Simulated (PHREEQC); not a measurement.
PHREEQC input (ion-association model, phreeqc.dat):

```
SOLUTION 1
  temp 20
  units mol/kgw
  pH 7 charge
  Br 0.0013
  Li 0.0013
END
```

Output (species under 1e-12 mol/kgw left out):

```
Initial solution 1.

-----------------------------Solution composition------------------------------

	Elements           Molality       Moles

	Br                1.300e-03   1.300e-03
	Li                1.300e-03   1.300e-03

----------------------------Description of solution----------------------------

                                       pH  =   7.082      Charge balance
                                       pe  =   4.000
    Specific Conductance (µS/cm,  20°C)  = 128
                        Density (g/cm³)  =   0.99829
                               Volume (L)  =   1.00183
                        Activity of water  =   1.000
                 Ionic strength (mol/kgw)  =   1.300e-03
                       Mass of water (kg)  =   1.000e+00
                 Total alkalinity (eq/kg)  =  -1.407e-20
                       Temperature (°C)  =  20.00
                  Electrical balance (eq)  =  -2.434e-16
 Percent error, 100*(Cat-|An|)/(Cat+|An|)  =  -0.00
                               Iterations  =   3
                                  Total H  = 1.110124e+02
                                  Total O  = 5.550622e+01

----------------------------Distribution of species----------------------------

                                               Log       Log       Log    mole V
   Species          Molality    Activity  Molality  Activity     Gamma  cm³/mol

   H+              8.604e-08   8.283e-08    -7.065    -7.082    -0.016      0.00
   OH-             8.604e-08   8.264e-08    -7.065    -7.083    -0.018     -4.32
   H2O             5.551e+01   1.000e+00     1.744    -0.000     0.000     18.05
Br            1.300e-03
   Br-             1.300e-03   1.248e-03    -2.886    -2.904    -0.018     24.31
Li            1.300e-03
   Li+             1.300e-03   1.250e-03    -2.886    -2.903    -0.017     -1.26

------------------------------Saturation indices-------------------------------

  Phase               SI** log IAP   log K(293 K,   1 atm)

  H2(g)           -22.20    -25.29   -3.09  H2
  H2O(g)           -1.63     -0.00    1.63  H2O
  O2(g)           -40.58    -43.44   -2.85  O2

**For a gas, SI = log10(fugacity). Fugacity = pressure * phi / 1 atm.
  For ideal gases, phi = 1.
```

No solid was allowed to form. Rows of some solids may be left out of the saturation table. The pe isn't typed and stays at its default of 4, so the indices of metals, sulfur and redox gases mean little.
